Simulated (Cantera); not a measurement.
Input (Python, Cantera) and output of one run.

```python
import numpy as np
import cantera as ct

gas_names = """
    C CCL CCL2 CCL3 CCL4 CH CHCL CHCL3 CH2 CH2CL2 CH3 CH3CL CH4 C2 C2CL2 C2CL4 C2CL6 C2H C2HCL
    C2H2,acetylene C2H2,vinylidene C2H3,vinyl C2H4 C2H5 C2H6 C3 C3H3,propargyl C3H4,allene C3H4,propyne
    C3H4,cyclo- C3H5,allyl C3H6,propylene C3H6,cyclo- C3H7,n-propyl C3H7,i-propyl C3H8 C4 C4H2
    C4H4,1,3-cyclo- C4H6,butadiene C4H6,2-butyne C4H6,cyclo- C4H8,1-butene C4H8,cis2-buten
    C4H8,tr2-butene C4H8,isobutene C4H8,cyclo- C4H9,n-butyl C4H9,i-butyl C4H9,s-butyl C4H9,t-butyl
    C4H10,isobutane C4H10,n-butane C5 C5H6,1,3cyclo- C5H8,cyclo- C5H10,1-pentene C5H10,cyclo-
    C5H11,pentyl C5H11,t-pentyl C5H12,n-pentane C5H12,i-pentane CH3C(CH3)2CH3 C6H2 C6H5,phenyl C6H6
    C6H10,cyclo- C6H12,1-hexene C6H12,cyclo- C6H13,n-hexyl C7H7,benzyl C7H8 C7H14,1-heptene
    C7H15,n-heptyl C7H16,n-heptane C8H8,styrene C8H10,ethylbenz C8H16,1-octene C8H17,n-octyl
    C8H18,isooctane C8H18,n-octane C9H19,n-nonyl C10H8,naphthale C10H21,n-decyl C12H9,o-bipheny
    C12H10,bipheny CL CL2 H HCL H2 Si SiC SiC2 SiC4H12 SiCL SiCL2 SiCL3 SiCL4 SiH SiHCL3 SiH2 SiH2CL2
    SiH3 SiH3CL SiH4 Si2 Si2C Si3
""".split()
cond_names = """
    C(gr) C6H6(L) C7H8(L) C8H18(L),n-octa Si(cr) Si(L) SiC(b)
""".split()


def load(file, names, dense=False):
    # The tables refer to 1 bar. Condensed volumes are neglected.
    table = {s.name: s for s in ct.Species.list_from_file(file)}
    out = []
    for n in names:
        d = dict(table[n].input_data)
        d["thermo"] = dict(d["thermo"], **{"reference-pressure": 1e5})
        if dense:
            d["equation-of-state"] = {"model": "constant-volume", "density": "1e6 g/cm^3"}
        out.append(ct.Species.from_dict(d))
    return out


gas = ct.Solution(thermo="ideal-gas", species=load("nasa_gas.yaml", gas_names))
cond = {s.name: ct.Solution(thermo="fixed-stoichiometry", species=[s], name=s.name)
        for s in load("nasa_condensed.yaml", cond_names, dense=True)}
atoms = {
    'CH3SiCl3': {'C': 1, 'H': 3, 'Si': 1, 'CL': 3},
    'H2': {'H': 2},
    'CH4': {'C': 1, 'H': 4},
}
top_T = {'C(gr)': 4500, 'SiC(b)': 3050}  # K; cautious upper limits of use, not melting points


def equilibrate(T, P, feed):
    n = {}
    for name, mol in feed.items():
        for a, k in atoms[name].items():
            n[a] = n.get(a, 0.0) + k * mol
    gas.TPX = T, P, n
    mass = sum(n.values()) * gas.mean_molecular_weight
    gas.equilibrate("TP")
    valid = [c for c in cond.values() if c.min_temp <= T <= top_T.get(c.name, c.max_temp)]
    mix = ct.Mixture([(gas, mass / gas.mean_molecular_weight)] + [(c, 0.0) for c in valid])
    mix.T, mix.P = T, P
    mix.equilibrate("TP", solver="vcs", rtol=1e-11, max_steps=5000)
    return mix


results = []
feed = {'CH3SiCl3': 1, 'H2': 480, 'CH4': 0.087}  # mol
P = 10000  # Pa
for T in [1348, 1448, 1548, 1648, 1748, 1848, 1948, 2048, 2148, 2248, 2348, 2448, 2548, 2648]:
    mix = equilibrate(T, P, feed)
    results.append((T, P, feed, dict(zip(mix.species_names, mix.species_moles))))
    x = sorted(zip(gas.X, gas.species_names), reverse=True)
    print(f"T = {T:g} K  P = {P:g} Pa  gas = {mix.phase_moles(0):.4g} mol")
    print("   x: " + "  ".join(f"{s} {v:.3e}" for v, s in x if v > 1e-05))
    print("   condensed (mol): " + ("  ".join(f"{mix.phase(i).name} {mix.phase_moles(i):.4g}"
          for i in range(1, mix.n_phases) if mix.phase_moles(i) > 1e-12) or "none"))
```

Output:

```
T = 1348 K  P = 10000 Pa  gas = 483.1 mol
   x: H2 9.936e-01  HCL 6.207e-03  CH4 1.812e-04
   condensed (mol): SiC(b) 0.9993
T = 1448 K  P = 10000 Pa  gas = 483.1 mol
   x: H2 9.936e-01  HCL 6.207e-03  CH4 1.784e-04  H 2.905e-05
   condensed (mol): SiC(b) 0.9994
T = 1548 K  P = 10000 Pa  gas = 483.1 mol
   x: H2 9.935e-01  HCL 6.206e-03  CH4 1.611e-04  H 9.706e-05
   condensed (mol): SiC(b) 0.9993
T = 1648 K  P = 10000 Pa  gas = 483.2 mol
   x: H2 9.934e-01  HCL 6.203e-03  H 2.807e-04  CH4 1.144e-04  C2H2,acetylene 3.331e-05
   condensed (mol): SiC(b) 0.999
T = 1748 K  P = 10000 Pa  gas = 483.3 mol
   x: H2 9.929e-01  HCL 6.197e-03  H 7.200e-04  CH4 6.564e-05  C2H2,acetylene 5.876e-05
   condensed (mol): SiC(b) 0.9978
T = 1848 K  P = 10000 Pa  gas = 483.6 mol
   x: H2 9.920e-01  HCL 6.184e-03  H 1.670e-03  C2H2,acetylene 7.790e-05  CH4 3.580e-05
   condensed (mol): SiC(b) 0.9936
T = 1948 K  P = 10000 Pa  gas = 484 mol
   x: H2 9.901e-01  HCL 6.159e-03  H 3.556e-03  C2H2,acetylene 1.033e-04  Si 2.376e-05  CH4 2.110e-05  CL 1.658e-05
   condensed (mol): SiC(b) 0.9756
T = 2048 K  P = 10000 Pa  gas = 484.9 mol
   x: H2 9.864e-01  H 7.033e-03  HCL 6.121e-03  C2H2,acetylene 1.746e-04  Si 1.199e-04  CL 3.231e-05  SiH 2.289e-05  SiH2 2.170e-05  CH4 1.499e-05  SiCL2 1.366e-05
   condensed (mol): SiC(b) 0.9063
T = 2148 K  P = 10000 Pa  gas = 486.6 mol
   x: H2 9.798e-01  H 1.305e-02  HCL 6.062e-03  Si 4.441e-04  C2H2,acetylene 3.830e-04  SiH 6.824e-05  CL 5.907e-05  SiH2 4.596e-05  Si2C 2.170e-05  SiCL2 1.541e-05  SiCL 1.316e-05  CH4 1.279e-05
   condensed (mol): SiC(b) 0.6884
T = 2248 K  P = 10000 Pa  gas = 489.6 mol
   x: H2 9.683e-01  H 2.286e-02  HCL 5.968e-03  Si 1.341e-03  C2H2,acetylene 9.248e-04  SiH 1.685e-04  CL 1.020e-04  Si2C 9.235e-05  SiH2 8.296e-05  SiC2 4.439e-05  SiCL 2.636e-05  SiCL2 1.562e-05  CH4 1.196e-05
   condensed (mol): SiC(b) 0.08204
T = 2348 K  P = 10000 Pa  gas = 493.5 mol
   x: H2 9.528e-01  H 3.812e-02  HCL 5.875e-03  Si 1.614e-03  C2H2,acetylene 1.016e-03  CL 1.684e-04  SiH 1.683e-04  SiH2 6.208e-05  SiC2 5.113e-05  Si2C 4.678e-05  SiCL 2.183e-05
   condensed (mol): none
T = 2448 K  P = 10000 Pa  gas = 499.3 mol
   x: H2 9.303e-01  H 6.072e-02  HCL 5.721e-03  Si 1.702e-03  C2H2,acetylene 1.019e-03  CL 2.651e-04  SiH 1.487e-04  SiC2 4.796e-05  SiH2 4.191e-05  Si2C 1.906e-05  SiCL 1.619e-05
   condensed (mol): none
T = 2548 K  P = 10000 Pa  gas = 507.8 mol
   x: H2 8.984e-01  H 9.271e-02  HCL 5.495e-03  Si 1.738e-03  C2H2,acetylene 1.006e-03  CL 3.991e-04  SiH 1.281e-04  SiC2 4.380e-05  SiH2 2.802e-05  SiCL 1.183e-05
   condensed (mol): none
T = 2648 K  P = 10000 Pa  gas = 519.6 mol
   x: H2 8.553e-01  H 1.360e-01  HCL 5.188e-03  Si 1.740e-03  C2H2,acetylene 9.792e-04  CL 5.759e-04  SiH 1.087e-04  SiC2 3.958e-05  SiH2 1.864e-05  C2H 1.502e-05
   condensed (mol): none
```

Cantera equilibrium calculation (NASA polynomials, part measured and part estimated; ideal gas, pure solids and liquids). The feed counts by its element totals alone. The tables' values for SiCl are old estimates; treat these amounts as uncertain. Gases not in the tables: Si2H6 and higher silanes.
